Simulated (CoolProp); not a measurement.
The fluid at 293.15 K and 0.138 MPa flows at 1.3 m/s in a round tube of 100 mm bore and 45 µm roughness, fully developed (64/Re and Nu = 3.66 if laminar; Colebrook and Gnielinski if turbulent). The same conditions are run with several fluids, on thermodynamics alone (safety and materials aside).

Computed with CoolProp (reference Helmholtz-energy equation of state of each fluid (R407C: Lemmon 2003; R410A: Lemmon 2003; C2F6 (R116): Lemmon 2006; R1234yf: Lemmon 2022; oxygen: Schmidt 1985)). Blends and air are pseudo-pure fits.

| fluid | Reynolds number | Darcy friction factor | pressure drop (Pa/m) | heat-transfer coefficient (W/(m² K)) | mass flow (kg/h) |
|---|---|---|---|---|---|
| R407C | 54000 | 0.0221 | 0.934 | 16.4 | 184 |
| R410A | 43000 | 0.0230 | 0.815 | 13.9 | 154 |
| C2F6 (R116) | 74300 | 0.0210 | 1.41 | 23.3 | 292 |
| R1234yf | 71200 | 0.0211 | 1.19 | 22.2 | 245 |
| oxygen | 11600 | 0.0304 | 0.466 | 8.92 | 66.7 |

Transport values come from each fluid's own correlations; those of C2F6 (R116), R1234yf are estimates that may be off by 10 % or more.
